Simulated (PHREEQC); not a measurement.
Make-up at 20 °C: 0.27 mol/kgw BaCl2, 0.0013 mol/kgw KHF2 and 0.0013 mol/kgw AgF. Closed to the air; pH follows from the charge balance.

Model: ion-association model, wateq4f.dat, run in PHREEQC.

**Question.** Give the saturation index SI = log(IAP/K) of Cerargyrite (AgCl), BaF2 (BaF2), before anything precipitates. Which could form?

**Answer.** Cerargyrite +1.61; BaF2 -1.00. Supersaturated: Cerargyrite. (pH 3.43.)

Caution: at this ionic strength the ion-association model is outside its range; a Pitzer model would be the better tool where its parameters exist.
